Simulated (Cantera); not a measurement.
Input (Python, Cantera) and output of one run.

```python
import numpy as np
import cantera as ct

gas_names = """
    Hg N2 OH NH3
""".split()
cond_names = """
    HgO(s)
""".split()


# ... load() reads the species with a 1 bar reference pressure and builds the phases ...
species = {s.name: s for s in load("nasa_gas.yaml", gas_names) + load("nasa_condensed.yaml", cond_names)}
# Each term lists the table entries of one substance; the one whose range holds T is used.
reactions = {
    '6 Hg(g) + N2(g) + 6 OH(g) = 2 NH3(g) + 6 HgO':
        [(-6, ['Hg']), (-1, ['N2']), (-6, ['OH']), (2, ['NH3']), (6, ['HgO(s)'])],
}


def pick(names, T):
    return next(species[n] for n in names if species[n].thermo.min_temp <= T <= species[n].thermo.max_temp)


results = []
for label, terms in reactions.items():
    print(label)
    print("     T/K   dH/kJ  dS/(J/K)   dG/kJ   log10 K")
    for T in [748, 773, 798, 823, 848, 873, 898, 923, 948]:
        used = [(nu, pick(names, T)) for nu, names in terms]
        dH = sum(nu * s.thermo.h(T) for nu, s in used) / 1e6
        dS = sum(nu * s.thermo.s(T) for nu, s in used) / 1e3
        dG = dH - T * dS / 1e3
        logK = -dG * 1e6 / (ct.gas_constant * T * np.log(10))
        results.append((label, T, dH, dS, dG, logK, [s.name for _, s in used]))
        print(f"{T:8g} {dH:8.1f} {dS:8.1f} {dG:8.1f} {logK:8.2f}")
```

Output:

```
6 Hg(g) + N2(g) + 6 OH(g) = 2 NH3(g) + 6 HgO
     T/K   dH/kJ  dS/(J/K)   dG/kJ   log10 K
     748  -1212.5  -1486.0   -101.1     7.06
     773  -1209.9  -1482.4    -63.9     4.32
     798  -1207.1  -1478.9    -26.9     1.76
     823  -1204.3  -1475.4     10.0    -0.63
     848  -1201.4  -1472.0     46.8    -2.89
     873  -1198.5  -1468.6     83.6    -5.00
     898  -1195.5  -1465.2    120.3    -7.00
     923  -1192.5  -1461.9    156.9    -8.88
     948  -1189.4  -1458.6    193.4   -10.65
```

Source: NASA polynomial tables (part measured, part estimated), evaluated in Cantera. Condensed species are held in their standard states even where they would react or evaporate.
